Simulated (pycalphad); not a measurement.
Computed with pycalphad from the COST 507 light-alloy database (1999), at 1 atm. These are 1990s assessments: newer ones move some temperatures and phases. Not assessed as a whole: an extrapolation from subsystems, which can miss ternary compounds. Diffusion is slow at the low end, where real alloys seldom reach equilibrium.

**Ti-4.05Si-1.3V (at.%): equilibrium cooling sequence**

| T (K) | phases above | phases below |
|---|---|---|
| 1865.0 | LIQUID | BCC_A2 + LIQUID |
| 1643.6 | BCC_A2 + LIQUID | BCC_A2 |
| 1446.8 | BCC_A2 | BCC_A2 + SI3TI5 |
| 1416.4 | BCC_A2 + SI3TI5 | BCC_A2 + SI3TI5 + SITI3 |
| 1416.4 | BCC_A2 + SI3TI5 + SITI3 | BCC_A2 + SITI3 |
| 1111.9 | BCC_A2 + SITI3 | BCC_A2 + HCP_A3 + SITI3 |

Changes were sought between steps of 40 K, so a narrower field can be missed.

Database names, with the compositions (at.%) that they take in these runs: SITI3: Ti 75 Si 25. BCC_A2 is bcc; HCP_A3 is hcp.
